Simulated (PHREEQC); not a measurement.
Predominance of Ca at 25 °C: total Ca 6e-07 mol/kgw, in an inert sodium salt; pH is set by adding NaOH or an inert acid, and the ionic strength runs from 0.010 to 0.33 mol/kgw over the map. No CO2 enters from the air. The second axis is log10 of total P in mol/kgw; Ca is present as Ca, under 0.21 atm of O2. Solids allowed: Portlandite, Hydroxyapatite. Others were left out.  Each point names the form that holds most of the Ca.

Computed with PHREEQC (ion-association model, wateq4f.dat).

```
log total P | pH from 1 to 9 in steps of 0.67
  -1.2 | 1  1  1  1  1  1  1  1  1  2  2  2  3
  -1.7 | 1  1  1  1  1  1  1  1  1  1  2  2  3
  -2.2 | 1  1  1  1  1  1  1  1  1  1  1  1  3
  -2.7 | 1  1  1  1  1  1  1  1  1  1  1  1  3
  -3.2 | 1  1  1  1  1  1  1  1  1  1  1  1  1
  -3.7 | 1  1  1  1  1  1  1  1  1  1  1  1  1
  -4.2 | 1  1  1  1  1  1  1  1  1  1  1  1  1
  -4.7 | 1  1  1  1  1  1  1  1  1  1  1  1  1
  -5.2 | 1  1  1  1  1  1  1  1  1  1  1  1  1
  -5.7 | 1  1  1  1  1  1  1  1  1  1  1  1  1
  -6.2 | 1  1  1  1  1  1  1  1  1  1  1  1  1
  -6.7 | 1  1  1  1  1  1  1  1  1  1  1  1  1
  -7.2 | 1  1  1  1  1  1  1  1  1  1  1  1  1
```

Key: 1 = Ca+2, 2 = CaHPO4 (aq), 3 = CaPO4-.

Phases and species missing from the database can't appear, and slow reactions may keep a real system off this map. H3PO4, which wateq4f.dat lacks, is added to it with the constant of phreeqc.dat.
